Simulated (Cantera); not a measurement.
Standard-state values (1 bar) from the NASA 1993 polynomials, evaluated with Cantera. Values are per mole of reaction as written; species without (g) are pure solids or liquids, kept so even where they would boil at 1 bar. VN, VO: taken at fixed stoichiometry.

V2O4 + NO2(g) ⇌ V2O5 + NO(g), with ΔH° = -66.3 kJ and ΔS° = -2.3 J/K at 300 K.

Task: How far is the shortcut ΔG° ≈ ΔH°(300 K) − T·ΔS°(300 K) from the full temperature-dependent value at 350, 500, 650, 800, 950, 1100, 1250, 1400, 1550, 1700, 1850 K?

Result: 
```
T (K)  shortcut (kJ)  full (kJ)  difference (kJ)  difference in log10 K  condensed phases
-----  -------------  ---------  ---------------  ---------------------  ----------------
350            -65.5      -65.3             -0.2                   0.03  V2O4(s), V2O5(s)
500            -65.2      -61.3             -3.9                   0.41  V2O4(s), V2O5(s)
650            -64.8      -57.5             -7.3                   0.59  V2O4(s), V2O5(s)
800            -64.5      -53.9            -10.6                   0.69  V2O4(s), V2O5(s)
950            -64.1      -50.9            -13.2                   0.73  V2O4(s), V2O5(l)
1100           -63.8      -57.8             -5.9                   0.28  V2O4(s), V2O5(l)
1250           -63.4      -65.0              1.6                  -0.07  V2O4(s), V2O5(l)
1400           -63.1      -72.2              9.1                  -0.34  V2O4(s), V2O5(l)
1550           -62.7      -79.4             16.7                  -0.56  V2O4(s), V2O5(l)
1700           -62.4      -86.7             24.3                  -0.75  V2O4(s), V2O5(l)
1850           -62.0      -91.7             29.7                  -0.84  V2O4(l), V2O5(l)
```
The shortcut ignores heat capacities and the phase changes listed.
